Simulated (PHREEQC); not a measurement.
PHREEQC input (Pitzer model, pitzer.dat):

```
SOLUTION 1
  temp 25
  units mol/kgw
  pH 7 charge
  S(6) 0.174
  Mn 0.11
END
```

Output (species under 1e-12 mol/kgw left out):

```
Initial solution 1.

-----------------------------Solution composition------------------------------

	Elements           Molality       Moles

	Mn                1.100e-01   1.100e-01
	S(6)              1.740e-01   1.740e-01

----------------------------Description of solution----------------------------

                                       pH  =   1.430      Charge balance
                                       pe  =   4.000
    Specific Conductance (µS/cm,  25°C)  = 30342
                        Density (g/cm³)  =   1.01688
                               Volume (L)  =   1.00591
                        Activity of water  =   0.996
                 Ionic strength (mol/kgw)  =   4.858e-01
                       Mass of water (kg)  =   1.000e+00
                 Total alkalinity (eq/kg)  =  -1.280e-01
                       Temperature (°C)  =  25.00
                  Electrical balance (eq)  =  -2.508e-13
 Percent error, 100*(Cat-|An|)/(Cat+|An|)  =  -0.00
                               Iterations  =  19
                         Gamma iterations  =   4
                      Osmotic coefficient  =   0.66084
                         Density of water  =   0.99704
                                  Total H  = 1.111404e+02
                                  Total O  = 5.620222e+01

----------------------------Distribution of species----------------------------

                                                    MacInnes  MacInnes
                                MacInnes       Log       Log       Log    mole V
   Species          Molality    Activity  Molality  Activity     Gamma  cm³/mol

   H+              5.489e-02   3.718e-02    -1.261    -1.430    -0.169      0.00
   H2O             5.551e+01   9.960e-01     1.744    -0.002     0.000     18.07
Mn            1.100e-01
   Mn+2            1.100e-01   1.855e-02    -0.959    -1.732    -0.773    -16.69
S(6)          1.740e-01
   SO4-2           1.009e-01   1.096e-02    -0.996    -1.960    -0.964     17.75
   HSO4-           7.311e-02   3.883e-02    -1.136    -1.411    -0.275     40.86

------------------------------Saturation indices-------------------------------

  Phase               SI** log IAP   log K(298 K,   1 atm)

  H2O(g)           -1.50     -0.00    1.50  H2O

**For a gas, SI = log10(fugacity). Fugacity = pressure * phi / 1 atm.
  For ideal gases, phi = 1.
```

No solid was allowed to form. Rows of some solids may be left out of the saturation table. The pe isn't typed and stays at its default of 4, so the indices of metals, sulfur and redox gases mean little.
